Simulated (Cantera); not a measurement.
Input: 1 mol CF4, 0.024 mol CH4, equilibrated at 15.8 Torr.

Equilibrium computed with Cantera from the NASA thermochemical tables; the gas is ideal and each condensed phase is pure. Candidate condensed phases: C, C6H6, C7H8, C8H18; 95 gas species. Gases not in the tables: C2F6 and larger saturated fluorocarbons. Equilibrium is a limit: real reactors are often held back by kinetics, nucleation or transport. All values below are at 1050 K.

Base state: CF4 0.910, HF 0.0896 (mole fractions); condensed: C(graphite).

**Question.** What changes in the equilibrium state with this change: CH4 from 0.024 to 0.012 mol?

**Answer.** 
```json
[
 {"species": "CF4", "before": "0.910", "after": "0.954"},
 {"species": "HF", "before": "0.0896", "after": "0.0463"},
 {"species": "C(graphite), mol", "before": "0.0480", "after": "0.0240"}
]
```

**Question.** What changes in the equilibrium state with this change: CF4 replaced by CHF3?

**Answer.** 
```
species           before  after
----------------  ------  -----
HF                0.0896  0.697
CF4                0.910  0.303
C(graphite), mol  0.0480  0.548
```

**Question.** What changes in the equilibrium state with this change: CH4 from 0.024 to 0.42 mol?

**Answer.** 
```
species           before  after
----------------  ------  -----
HF                0.0896  0.743
CF4                0.910  0.257
C(graphite), mol  0.0480  0.840
```
